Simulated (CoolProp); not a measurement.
A single-stage vapour-compression cycle with the fluid: evaporating at 202.15 K (dew point), condensing at 254.15 K (bubble point), superheat 0 K, subcooling 2 K, compressor efficiency 0.85, no pressure losses. The same conditions are run with several fluids, on thermodynamics alone (safety and materials aside).

Computed with CoolProp (reference Helmholtz-energy equation of state of each fluid (R22: Kamei 1995; carbonyl sulfide: Lemmon 2006; C2F6 (R116): Lemmon 2006; R13: Platzer 1990; C3F8 (R218): Lemmon 2006; R1234yf: Lemmon 2022)). The equations of Platzer and Polt are older, rougher fits.

```json
[
 {"fluid": "R22", "cooling COP": "2.71", "pressure ratio": "…", "discharge temperature (K)": "325.5", "refrigerating effect (kJ/kg)": "197", "volumetric capacity (kJ/m³)": "197"},
 {"fluid": "carbonyl sulfide", "cooling COP": "2.68", "pressure ratio": "10.3", "discharge temperature (K)": "352.2", "refrigerating effect (kJ/kg)": "…", "volumetric capacity (kJ/m³)": "…"},
 {"fluid": "C2F6 (R116)", "cooling COP": "2.20", "pressure ratio": "7.39", "discharge temperature (K)": "259.0", "refrigerating effect (kJ/kg)": "61.4", "volumetric capacity (kJ/m³)": "782"},
 {"fluid": "R13", "cooling COP": "2.48", "pressure ratio": "…", "discharge temperature (K)": "283.1", "refrigerating effect (kJ/kg)": "…", "volumetric capacity (kJ/m³)": "1080"},
 {"fluid": "C3F8 (R218)", "cooling COP": "…", "pressure ratio": "13.5", "discharge temperature (K)": "254.2", "refrigerating effect (kJ/kg)": "…", "volumetric capacity (kJ/m³)": "123"},
 {"fluid": "R1234yf", "cooling COP": "2.69", "pressure ratio": "15.1", "discharge temperature (K)": "274.6", "refrigerating effect (kJ/kg)": "142", "volumetric capacity (kJ/m³)": "…"}
]
```

Question: Fill in the missing entries.

Answer: 
- R22, pressure ratio: 13.3
- carbonyl sulfide, refrigerating effect (kJ/kg): 263
- carbonyl sulfide, volumetric capacity (kJ/m³): 328
- R13, pressure ratio: 6.87
- R13, refrigerating effect (kJ/kg): 95.1
- C3F8 (R218), cooling COP: 2.40
- C3F8 (R218), refrigerating effect (kJ/kg): 68.8
- R1234yf, volumetric capacity (kJ/m³): 101

The compression ends wet for: C3F8 (R218).
